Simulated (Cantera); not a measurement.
A Cantera script and what it prints.

```python
import numpy as np
import cantera as ct

gas_names = """
    C CCL CCL2 CCL3 CCL4 CH CHCL CHCL3 CH2 CH2CL2 CH3 CH3CL CH4 C2 C2CL2 C2CL4 C2CL6 C2H C2HCL
    C2H2,acetylene C2H2,vinylidene C2H3,vinyl C2H4 C2H5 C2H6 C3 C3H3,propargyl C3H4,allene C3H4,propyne
    C3H4,cyclo- C3H5,allyl C3H6,propylene C3H6,cyclo- C3H7,n-propyl C3H7,i-propyl C3H8 C4 C4H2
    C4H4,1,3-cyclo- C4H6,butadiene C4H6,2-butyne C4H6,cyclo- C4H8,1-butene C4H8,cis2-buten
    C4H8,tr2-butene C4H8,isobutene C4H8,cyclo- C4H9,n-butyl C4H9,i-butyl C4H9,s-butyl C4H9,t-butyl
    C4H10,isobutane C4H10,n-butane C5 C5H6,1,3cyclo- C5H8,cyclo- C5H10,1-pentene C5H10,cyclo-
    C5H11,pentyl C5H11,t-pentyl C5H12,n-pentane C5H12,i-pentane CH3C(CH3)2CH3 C6H2 C6H5,phenyl C6H6
    C6H10,cyclo- C6H12,1-hexene C6H12,cyclo- C6H13,n-hexyl C7H7,benzyl C7H8 C7H14,1-heptene
    C7H15,n-heptyl C7H16,n-heptane C8H8,styrene C8H10,ethylbenz C8H16,1-octene C8H17,n-octyl
    C8H18,isooctane C8H18,n-octane C9H19,n-nonyl C10H8,naphthale C10H21,n-decyl C12H9,o-bipheny
    C12H10,bipheny CL CL2 H HCL H2 Ti TiCL TiCL2 TiCL3 TiCL4
""".split()
cond_names = """
    C(gr) C6H6(L) C7H8(L) C8H18(L),n-octa Ti(a) Ti(b) Ti(L) TiC(s) TiC(L) TiCL2(s) TiCL3(s) TiCL4(L)
""".split()


def load(file, names, dense=False):
    # The tables refer to 1 bar. Condensed volumes are neglected.
    table = {s.name: s for s in ct.Species.list_from_file(file)}
    out = []
    for n in names:
        d = dict(table[n].input_data)
        d["thermo"] = dict(d["thermo"], **{"reference-pressure": 1e5})
        if dense:
            d["equation-of-state"] = {"model": "constant-volume", "density": "1e6 g/cm^3"}
        out.append(ct.Species.from_dict(d))
    return out


gas = ct.Solution(thermo="ideal-gas", species=load("nasa_gas.yaml", gas_names))
cond = {s.name: ct.Solution(thermo="fixed-stoichiometry", species=[s], name=s.name)
        for s in load("nasa_condensed.yaml", cond_names, dense=True)}
atoms = {
    'TiCl4': {'Ti': 1, 'CL': 4},
    'CH4': {'C': 1, 'H': 4},
}
top_T = {'C(gr)': 4500, 'TiCL2(s)': 1300, 'TiCL3(s)': 1000}  # K; cautious upper limits of use, not melting points


def equilibrate(T, P, feed):
    n = {}
    for name, mol in feed.items():
        for a, k in atoms[name].items():
            n[a] = n.get(a, 0.0) + k * mol
    gas.TPX = T, P, n
    mass = sum(n.values()) * gas.mean_molecular_weight
    gas.equilibrate("TP")
    valid = [c for c in cond.values() if c.min_temp <= T <= top_T.get(c.name, c.max_temp)]
    mix = ct.Mixture([(gas, mass / gas.mean_molecular_weight)] + [(c, 0.0) for c in valid])
    mix.T, mix.P = T, P
    mix.equilibrate("TP", solver="vcs", rtol=1e-11, max_steps=5000)
    return mix


results = []
feed = {'TiCl4': 1, 'CH4': 1.3}  # mol
T = 2050  # K
P = 1000  # Pa
mix = equilibrate(T, P, feed)
results.append((T, P, feed, dict(zip(mix.species_names, mix.species_moles))))
x = sorted(zip(gas.X, gas.species_names), reverse=True)
print(f"T = {T:g} K  P = {P:g} Pa  gas = {mix.phase_moles(0):.4g} mol")
print("   x: " + "  ".join(f"{s} {v:.3e}" for v, s in x if v > 1e-05))
print("   condensed (mol): " + ("  ".join(f"{mix.phase(i).name} {mix.phase_moles(i):.4g}"
      for i in range(1, mix.n_phases) if mix.phase_moles(i) > 1e-12) or "none"))
```

Output:

```
T = 2050 K  P = 1000 Pa  gas = 4.609 mol
   x: HCL 7.231e-01  H2 1.973e-01  TiCL3 3.150e-02  CL 2.734e-02  H 1.008e-02  TiCL2 9.218e-03  TiCL4 1.109e-03  C2H2,acetylene 2.095e-04  TiCL 5.647e-05
   condensed (mol): C(gr) 0.4911  TiC(s) 0.807
```

Method: chemical equilibrium by Gibbs-energy minimisation in Cantera with the NASA 1993 tables (ideal gas, pure condensed phases). The tables' values for TiCl2 are old estimates; treat these amounts as uncertain. TiC: taken at fixed stoichiometry.
